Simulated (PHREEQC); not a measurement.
Part of a PHREEQC output (ion-association model, wateq4f.dat) (species under 1e-09 mol/kgw left out):

```
Initial solution 1.

-----------------------------Solution composition------------------------------

	Elements           Molality       Moles

	Cd                1.600e-01   1.600e-01
	Cl                3.190e-02   3.190e-02
	N(5)              3.200e-01   3.200e-01
	Ni                1.500e-02   1.500e-02

----------------------------Description of solution----------------------------

                                       pH  =   2.835      Charge balance
                                       pe  =   4.000
                        Activity of water  =   0.992
                 Ionic strength (mol/kgw)  =   4.374e-01
                       Mass of water (kg)  =   1.000e+00
                 Total alkalinity (eq/kg)  =  -1.900e-03
                       Temperature (°C)  =  25.00
                  Electrical balance (eq)  =   5.433e-14
 Percent error, 100*(Cat-|An|)/(Cat+|An|)  =   0.00
                               Iterations  =   8
                                  Total H  = 1.110143e+02
                                  Total O  = 5.646622e+01

----------------------------Distribution of species----------------------------

                                               Log       Log       Log    mole V
   Species          Molality    Activity  Molality  Activity     Gamma  cm³/mol

   H+              1.900e-03   1.461e-03    -2.721    -2.835    -0.114      0.00
   H2O             5.551e+01   9.918e-01     1.744    -0.004     0.000     18.07
Cd            1.600e-01
   Cd+2            1.155e-01   3.298e-02    -0.937    -1.482    -0.544     (0)
   CdCl+           2.297e-02   1.679e-02    -1.639    -1.775    -0.136     (0)
   CdNO3+          2.116e-02   1.547e-02    -1.674    -1.811    -0.136     (0)
   CdCl2           3.375e-04   3.733e-04    -3.472    -3.428     0.044     (0)
   CdCl3-          1.718e-06   1.256e-06    -5.765    -5.901    -0.136     (0)
   Cd2OH+3         5.049e-09   3.008e-10    -8.297    -9.522    -1.225     (0)
   CdOHCl          4.258e-09   4.709e-09    -8.371    -8.327     0.044     (0)
   CdOH+           2.548e-09   1.862e-09    -8.594    -8.730    -0.136     (0)
Cl            3.190e-02
   CdCl+           2.297e-02   1.679e-02    -1.639    -1.775    -0.136     (0)
   Cl-             8.165e-03   5.332e-03    -2.088    -2.273    -0.185     (0)
   CdCl2           3.375e-04   3.733e-04    -3.472    -3.428     0.044     (0)
   NiCl+           7.805e-05   5.705e-05    -4.108    -4.244    -0.136     (0)
   CdCl3-          1.718e-06   1.256e-06    -5.765    -5.901    -0.136     (0)
   NiCl2           9.987e-07   1.105e-06    -6.001    -5.957     0.044     (0)
   CdOHCl          4.258e-09   4.709e-09    -8.371    -8.327     0.044     (0)
N(5)          3.200e-01
   NO3-            2.988e-01   1.867e-01    -0.525    -0.729    -0.204     (0)
   CdNO3+          2.116e-02   1.547e-02    -1.674    -1.811    -0.136     (0)
Ni            1.500e-02
   Ni+2            1.492e-02   4.260e-03    -1.826    -2.371    -0.544     (0)
   NiCl+           7.805e-05   5.705e-05    -4.108    -4.244    -0.136     (0)
   NiCl2           9.987e-07   1.105e-06    -6.001    -5.957     0.044     (0)

------------------------------Saturation indices-------------------------------

  Phase               SI** log IAP   log K(298 K,   1 atm)

  Bunsenite        -9.15      3.30   12.45  NiO
  Cd(gamma)       -23.07     -9.48   13.59  Cd
  Cd(OH)2          -9.47      4.18   13.65  Cd(OH)2
  Cd(OH)2(a)       -9.55      4.18   13.73  Cd(OH)2
  CdCl2            -5.35     -6.03   -0.68  CdCl2
  CdCl2:2.5H2O     -4.10     -6.04   -1.94  CdCl2:2.5H2O
  CdCl2:H2O        -4.32     -6.03   -1.71  CdCl2:H2O
  CdMetal         -22.97     -9.48   13.49  Cd
  CdOHCl           -4.44     -0.92    3.52  CdOHCl
  H2(g)           -13.67    -16.82   -3.15  H2
  H2O(g)           -1.51     -0.00    1.51  H2O
  Monteponite      -9.58      4.19   13.77  CdO
  Ni(OH)2          -7.51      3.29   10.80  Ni(OH)2
  O2(g)           -55.85    -58.75   -2.89  O2

**For a gas, SI = log10(fugacity). Fugacity = pressure * phi / 1 atm.
  For ideal gases, phi = 1.
```

### Question
What share of the N does its main species hold, and what mean charge does dissolved N carry?

### Answer
NO3- holds 93 % of the N; over all its species the charge per N is -0.87.

No solid was allowed to form. Species that the database lacks are ignored. Rows of some solids may be left out of the saturation table. The pe isn't typed and stays at its default of 4, so the indices of metals, sulfur and redox gases mean little.
